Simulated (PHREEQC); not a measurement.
Part of a PHREEQC output (ion-association model, phreeqc.dat) (species under 1e-09 mol/kgw left out):

```
Initial solution 1.

-----------------------------Solution composition------------------------------

	Elements           Molality       Moles

	Cl                2.190e-01   2.190e-01
	Cu(2)             9.700e-02   9.700e-02

----------------------------Description of solution----------------------------

                                       pH  =   1.709      Charge balance
                                       pe  =   4.000
    Specific Conductance (µS/cm,  42°C)  = 31741
                        Density (g/cm³)  =   1.00350
                               Volume (L)  =   1.01042
                        Activity of water  =   0.995
                 Ionic strength (mol/kgw)  =   2.645e-01
                       Mass of water (kg)  =   1.000e+00
                 Total alkalinity (eq/kg)  =  -2.500e-02
                       Temperature (°C)  =  42.00
                  Electrical balance (eq)  =   1.575e-10
 Percent error, 100*(Cat-|An|)/(Cat+|An|)  =   0.00
                               Iterations  =  11
                                  Total H  = 1.110374e+02
                                  Total O  = 5.550622e+01

----------------------------Distribution of species----------------------------

                                               Log       Log       Log    mole V
   Species          Molality    Activity  Molality  Activity     Gamma  cm³/mol

   H+              2.500e-02   1.955e-02    -1.602    -1.709    -0.107      0.00
   H2O             5.551e+01   9.947e-01     1.744    -0.002     0.000     18.17
Cl            2.190e-01
   Cl-             1.926e-01   1.324e-01    -0.715    -0.878    -0.163     18.79
   CuCl+           2.379e-02   1.642e-02    -1.624    -1.785    -0.161     -2.15
   CuCl2           1.308e-03   1.390e-03    -2.884    -2.857     0.026     46.84
   CuCl3-          1.258e-06   8.682e-07    -5.900    -6.061    -0.161     (0)
   CuCl4-2         3.212e-09   8.362e-10    -8.493    -9.078    -0.584     (0)
Cu(2)         9.700e-02
   Cu+2            7.190e-02   2.097e-02    -1.143    -1.678    -0.535    -25.81
   CuCl+           2.379e-02   1.642e-02    -1.624    -1.785    -0.161     -2.15
   CuCl2           1.308e-03   1.390e-03    -2.884    -2.857     0.026     46.84
   CuCl3-          1.258e-06   8.682e-07    -5.900    -6.061    -0.161     (0)
   CuOH+           1.545e-08   1.067e-08    -7.811    -7.972    -0.161     (0)
   CuCl4-2         3.212e-09   8.362e-10    -8.493    -9.078    -0.584     (0)

------------------------------Saturation indices-------------------------------

  Phase               SI** log IAP   log K(315 K,   1 atm)

  H2(g)           -11.51    -14.64   -3.13  H2
  H2O(g)           -1.09     -0.00    1.09  H2O
  O2(g)           -54.93    -57.92   -2.99  O2

**For a gas, SI = log10(fugacity). Fugacity = pressure * phi / 1 atm.
  For ideal gases, phi = 1.
```

What share of the Cu does its main species hold, and what mean charge does dissolved Cu carry?

Cu+2 holds 74 % of the Cu; over all its species the charge per Cu is 1.73.

Precipitation was switched off in this run. At this temperature some constants are extrapolated from 25 °C, and those without enthalpy data are left unchanged. Rows of some solids may be left out of the saturation table. The pe isn't typed and stays at its default of 4, so the indices of metals, sulfur and redox gases mean little. The printed conductance leaves out ions that have no diffusion coefficient in the database. Solids whose constants lack an enthalpy keep their 25 °C log K in the table.
